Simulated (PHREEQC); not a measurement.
Part of a PHREEQC output (ion-association model, phreeqc.dat) (species under 1e-09 mol/kgw left out):

```
Initial solution 1.

-----------------------------Solution composition------------------------------

	Elements           Molality       Moles

	C(4)              3.100e-03   3.100e-03
	S(6)              1.900e-01   1.900e-01

----------------------------Description of solution----------------------------

                                       pH  =   0.767      Charge balance
                                       pe  =   4.000
    Specific Conductance (µS/cm,  25°C)  = 67504
                        Density (g/cm³)  =   1.00853
                               Volume (L)  =   1.01015
                        Activity of water  =   0.993
                 Ionic strength (mol/kgw)  =   2.434e-01
                       Mass of water (kg)  =   1.000e+00
                 Total alkalinity (eq/kg)  =  -3.800e-01
                       Total CO2 (mol/kg)  =   3.100e-03
                       Temperature (°C)  =  25.00
                  Electrical balance (eq)  =  -1.013e-11
 Percent error, 100*(Cat-|An|)/(Cat+|An|)  =  -0.00
                               Iterations  =  10
                                  Total H  = 1.113924e+02
                                  Total O  = 5.627242e+01

----------------------------Distribution of species----------------------------

                                               Log       Log       Log    mole V
   Species          Molality    Activity  Molality  Activity     Gamma  cm³/mol

   H+              2.167e-01   1.712e-01    -0.664    -0.767    -0.102      0.00
   H2O             5.551e+01   9.930e-01     1.744    -0.003     0.000     18.07
C(4)          3.100e-03
   CO2             3.100e-03   3.278e-03    -2.509    -2.484     0.024     34.43
   (CO2)2          1.865e-07   1.973e-07    -6.729    -6.705     0.024     68.87
   HCO3-           1.152e-08   8.458e-09    -7.939    -8.073    -0.134     25.68
S(6)          1.900e-01
   HSO4-           1.633e-01   1.207e-01    -0.787    -0.918    -0.131     40.69
   SO4-2           2.668e-02   7.253e-03    -1.574    -2.139    -0.566     16.25

------------------------------Saturation indices-------------------------------

  Phase               SI** log IAP   log K(298 K,   1 atm)

  CO2(g)           -1.02     -2.48   -1.47  CO2
  H2(g)            -9.58    -12.68   -3.10  H2
  H2O(g)           -1.51     -0.00    1.50  H2O
  O2(g)           -64.13    -67.02   -2.89  O2

**For a gas, SI = log10(fugacity). Fugacity = pressure * phi / 1 atm.
  For ideal gases, phi = 1.
```

Q: What share of the S does its main species hold, and what mean charge does dissolved S carry?

A: HSO4- holds 86 % of the S; over all its species the charge per S is -1.14.

This is a speciation only: nothing precipitates in the calculation. Rows of some solids may be left out of the saturation table. The pe isn't typed and stays at its default of 4, so the indices of metals, sulfur and redox gases mean little.
